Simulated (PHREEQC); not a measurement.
Na2SO4 is added in steps, without added water, to 1 kg of water holding 9.8 mmol/kgw K2CO3, 0.61 mmol/kgw H4SiO4 and 26 mmol/kgw CO2, at 20 °C. O2 is buffered at 0.21 atm. CO2 from the air is kept out. Only these solids could form: SiO2(a), Mirabilite, Nahcolite, Natron.

Base run: PHREEQC, ion-association model, wateq4f.dat. Each further column changes one thing. The table gives pH.

| Na2SO4 added (mol) | base | K2CO3 from 0.0098 to 0.0049 mol/kgw | CO2 from 0.026 to 0.0234 mol/kgw | diluted 100-fold with water | no solid may form |
|---|---|---|---|---|---|
| 0 | 6.41 | 6.01 | 6.48 | 6.46 | 6.41 |
| 0.00825 | 6.38 | 5.97 | 6.46 | 6.40 | 6.38 |
| 0.0165 | 6.36 | 5.95 | 6.44 | 6.38 | 6.36 |
| 0.02475 | 6.35 | 5.94 | 6.43 | 6.36 | 6.35 |
| 0.033 | 6.34 | 5.93 | 6.42 | 6.35 | 6.34 |
| 0.04125 | 6.33 | 5.92 | 6.41 | 6.34 | 6.33 |
| 0.0495 | 6.32 | 5.91 | 6.40 | 6.33 | 6.32 |
| 0.0605 | 6.31 | 5.90 | 6.39 | 6.32 | 6.31 |
| 0.06875 | 6.30 | 5.89 | 6.38 | 6.32 | 6.30 |
| 0.077 | 6.30 | 5.88 | 6.37 | 6.31 | 6.30 |
| 0.08525 | 6.29 | 5.88 | 6.37 | 6.30 | 6.29 |
| 0.0935 | 6.28 | 5.87 | 6.36 | 6.30 | 6.28 |
| 0.1017 | 6.28 | 5.86 | 6.35 | 6.29 | 6.28 |
| 0.11 | 6.27 | 5.86 | 6.35 | 6.29 | 6.27 |
